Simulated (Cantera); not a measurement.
Charge: 1 mol C3H6, 0.15 mol H2O, 0.55 mol N2, 0.037 mol NH3, equilibrated at 1950 K and 2.18 Torr.

These are equilibrium values from Cantera (NASA tables, ideal gas, pure condensed phases), not measurements of a reactor. Candidate condensed phases: C, C6H6, C7H8, C8H18, H2O; 136 gas species. Equilibrium is a limit: real reactors are often held back by kinetics, nucleation or transport.

Base state: H2 0.797, N2 0.141, CO 0.0379, H 0.0190, HCN 0.00404, C2H2 (acetylene) 0.000436, HNC 0.000209 (mole fractions); condensed: C(graphite).

**Question.** What changes in the equilibrium state with this change: pressure from 2.18 Torr to 10.0 Torr?

**Answer.** 
```tsv
species	before	after
H2	0.797	0.806
N2	0.141	0.142
CO	0.0379	0.0381
H	0.0190	0.00891
C2H2 (acetylene)	0.000436	0.000441
HNC	0.000209	0.000211
HCN	0.00404	0.00408
C(graphite), mol	2.83	2.83
```

**Question.** What changes in the equilibrium state with this change: temperature from 1950 K to 1673 K?

**Answer.** 
```csv
species,before,after
H2,0.797,0.815
N2,0.141,0.144
CO,0.0379,0.0382
H,0.0190,0.00191
HCN,0.00404,0.00108
C2H2 (acetylene),0.000436,4.64e-5
HNC,0.000209,3.02e-5
"C(graphite), mol",2.83,2.85
```

**Question.** What changes in the equilibrium state with this change: C3H6 replaced by acetone?

**Answer.** 
```
species             before     after
----------------  --------  --------
H2                   0.797     0.635
CO                  0.0379     0.232
N2                   0.141     0.113
H                   0.0190    0.0170
C2H2 (acetylene)  0.000436  0.000347
HCN                0.00404   0.00322
C(graphite), mol      2.83      1.83
```
The feed counts by its element totals alone.
